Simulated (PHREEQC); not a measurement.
PHREEQC input (ion-association model, phreeqc.dat):

```
SOLUTION 1
  temp 61
  units mol/kgw
  pH 7 charge
  P 0.0595
  Na 0.06137
  Cl 0.00037
END
```

Output (species under 1e-12 mol/kgw left out):

```
Initial solution 1.

-----------------------------Solution composition------------------------------

	Elements           Molality       Moles

	Cl                3.700e-04   3.700e-04
	Na                6.137e-02   6.137e-02
	P                 5.950e-02   5.950e-02

----------------------------Description of solution----------------------------

                                       pH  =   5.247      Charge balance
                                       pe  =   4.000
    Specific Conductance (µS/cm,  61°C)  = 8346
                        Density (g/cm³)  =   0.98789
                               Volume (L)  =   1.01954
                        Activity of water  =   0.998
                 Ionic strength (mol/kgw)  =   6.279e-02
                       Mass of water (kg)  =   1.000e+00
                 Total alkalinity (eq/kg)  =   1.500e-03
                       Temperature (°C)  =  61.00
                  Electrical balance (eq)  =   1.863e-15
 Percent error, 100*(Cat-|An|)/(Cat+|An|)  =   0.00
                               Iterations  =   9
                                  Total H  = 1.111299e+02
                                  Total O  = 5.574422e+01

----------------------------Distribution of species----------------------------

                                               Log       Log       Log    mole V
   Species          Molality    Activity  Molality  Activity     Gamma  cm³/mol

   H+              6.771e-06   5.656e-06    -5.169    -5.247    -0.078      0.00
   OH-             2.294e-08   1.797e-08    -7.639    -7.745    -0.106     -3.62
   H2O             5.551e+01   9.979e-01     1.744    -0.001     0.000     18.33
Cl            3.700e-04
   Cl-             3.700e-04   2.912e-04    -3.432    -3.536    -0.104     18.31
Na            6.137e-02
   Na+             6.130e-02   4.903e-02    -1.213    -1.310    -0.097      0.03
   NaHPO4-         7.272e-05   5.852e-05    -4.138    -4.233    -0.094     39.37
P             5.950e-02
   H2PO4-          5.788e-02   4.658e-02    -1.237    -1.332    -0.094     32.53
   HPO4-2          1.490e-03   6.121e-04    -2.827    -3.213    -0.386      5.75
   NaHPO4-         7.272e-05   5.852e-05    -4.138    -4.233    -0.094     39.37
   H3PO4           5.607e-05   5.688e-05    -4.251    -4.245     0.006     48.69
   PO4-3           7.781e-10   9.270e-11    -9.109   -10.033    -0.924    -25.10

------------------------------Saturation indices-------------------------------

  Phase               SI** log IAP   log K(334 K,   1 atm)

  H2(g)           -18.65    -21.78   -3.14  H2
  H2O(g)           -0.69     -0.00    0.69  H2O
  Halite           -6.44     -4.85    1.60  NaCl
  O2(g)           -35.38    -38.45   -3.07  O2

**For a gas, SI = log10(fugacity). Fugacity = pressure * phi / 1 atm.
  For ideal gases, phi = 1.
```

This is a speciation only: nothing precipitates in the calculation. At this temperature some constants are extrapolated from 25 °C, and those without enthalpy data are left unchanged. Rows of some solids may be left out of the saturation table. The pe isn't typed and stays at its default of 4, so the indices of metals, sulfur and redox gases mean little. Solids whose constants lack an enthalpy keep their 25 °C log K in the table.
